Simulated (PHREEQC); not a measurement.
PHREEQC input (Pitzer model, pitzer.dat):

```
SOLUTION 1
  temp 25
  units mol/kgw
  pH 7 charge
  C(4) 0.18
  Na 0.414
  S(6) 0.027
END
```

Output:

```
Initial solution 1.

-----------------------------Solution composition------------------------------

	Elements           Molality       Moles

	C(4)              1.800e-01   1.800e-01
	Na                4.140e-01   4.140e-01
	S(6)              2.700e-02   2.700e-02

----------------------------Description of solution----------------------------

                                       pH  =  11.408      Charge balance
                                       pe  =   4.000
    Specific Conductance (µS/cm,  25°C)  = 28940
                        Density (g/cm³)  =   1.01969
                               Volume (L)  =   1.00323
                        Activity of water  =   0.991
                 Ionic strength (mol/kgw)  =   6.171e-01
                       Mass of water (kg)  =   1.000e+00
                 Total alkalinity (eq/kg)  =   3.600e-01
                       Total CO2 (mol/kg)  =   1.800e-01
                       Temperature (°C)  =  25.00
                  Electrical balance (eq)  =  -3.914e-12
 Percent error, 100*(Cat-|An|)/(Cat+|An|)  =  -0.00
                               Iterations  =  14
                         Gamma iterations  =   3
                      Osmotic coefficient  =   0.77297
                         Density of water  =   0.99704
                                  Total H  = 1.110202e+02
                                  Total O  = 5.615810e+01

----------------------------Distribution of species----------------------------

                                                    MacInnes  MacInnes
                                MacInnes       Log       Log       Log    mole V
   Species          Molality    Activity  Molality  Activity     Gamma  cm³/mol

   OH-             3.880e-03   2.565e-03    -2.411    -2.591    -0.180     -2.72
   H+              7.787e-12   3.912e-12   -11.109   -11.408    -0.299      0.00
   H2O             5.551e+01   9.913e-01     1.744    -0.004     0.000     18.07
C(4)          1.800e-01
   CO3-2           1.761e-01   2.828e-02    -0.754    -1.549    -0.794     -0.56
   HCO3-           3.880e-03   2.416e-03    -2.411    -2.617    -0.206     26.48
   CO2             1.943e-08   2.093e-08    -7.712    -7.679     0.032     34.43
Na            4.140e-01
   Na+             4.140e-01   2.517e-01    -0.383    -0.599    -0.216     -0.54
S(6)          2.700e-02
   SO4-2           2.700e-02   3.766e-03    -1.569    -2.424    -0.855     18.19
   HSO4-           2.172e-12   1.404e-12   -11.663   -11.853    -0.190     40.94

------------------------------Saturation indices-------------------------------

  Phase               SI** log IAP   log K(298 K,   1 atm)

  Burkeite         -9.22     -9.99   -0.77  Na6CO3(SO4)2
  CO2(g)           -6.21     -7.68   -1.47  CO2
  H2O(g)           -1.51     -0.00    1.50  H2O
  Mirabilite       -2.42     -3.66   -1.24  Na2SO4:10H2O
  Nahcolite        -2.81    -13.56  -10.74  NaHCO3
  Natron           -1.96     -2.78   -0.82  Na2CO3:10H2O
  Thenardite       -3.32     -3.62   -0.30  Na2SO4
  Trona            -4.93    -16.31  -11.38  Na3H(CO3)2:2H2O

**For a gas, SI = log10(fugacity). Fugacity = pressure * phi / 1 atm.
  For ideal gases, phi = 1.
```

Precipitation was switched off in this run. Rows of some solids may be left out of the saturation table. The pe isn't typed and stays at its default of 4, so the indices of metals, sulfur and redox gases mean little.
